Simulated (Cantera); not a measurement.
**Equilibrium for silicon carbide growth: CH₃SiCl₃ + CH₄ + H₂**

Charge: 1 mol CH₃SiCl₃, a varied amount of CH₄, 550 mol H₂, held at 4.80 Torr.

Method: chemical equilibrium by Gibbs-energy minimisation in Cantera with the NASA 1993 tables (ideal gas, pure condensed phases). Candidate condensed phases: C, C₆H₆, C₇H₈, C₈H₁₈, Si, SiC; 109 gas species. The feed counts by its element totals alone. The tables' values for SiCl₃ are old estimates. Kinetics and transport are ignored.

**Question.** Map the stable condensed phases over T = 1175, 1275, 1375, 1475, 1575, 1675, 1775, 1875, 1975, 2075, 2175, 2275, 2375 °C and n(CH₄) in mol = 0.057, 0.073, 0.094, 0.12, 0.15, 0.2, 0.25, 0.33, 0.42, 0.53, 0.68.

**Answer.** 
```
T in °C \ n(CH₄) in mol
         0.057 0.073 0.094  0.12  0.15   0.2  0.25  0.33  0.42  0.53  0.68
   2375      A     A     A     A     A     A     A     A     A     A     A
   2275      A     A     A     A     A     A     A     A     A     A     A
   2175      A     A     A     A     A     A     A     A     A     A     A
   2075      A     A     A     A     A     A     A     A     A     A     A
   1975      A     A     A     A     A     A     A     A     A     A     A
   1875      A     A     A     A     A     A     A     A     A     A     A
   1775      B     B     B     B     B     B     B     B     B     B     B
   1675      B     B     B     B     B     B     B     B     B     C     C
   1575      B     B     B     B     B     B     B     C     C     C     C
   1475      B     B     B     B     C     C     C     C     C     C     C
   1375      C     C     C     C     C     C     C     C     C     C     C
   1275      C     C     C     C     C     C     C     C     C     C     C
   1175      C     C     C     C     C     C     C     C     C     C     C
```
A: gas only; B: SiC; C: C + SiC.
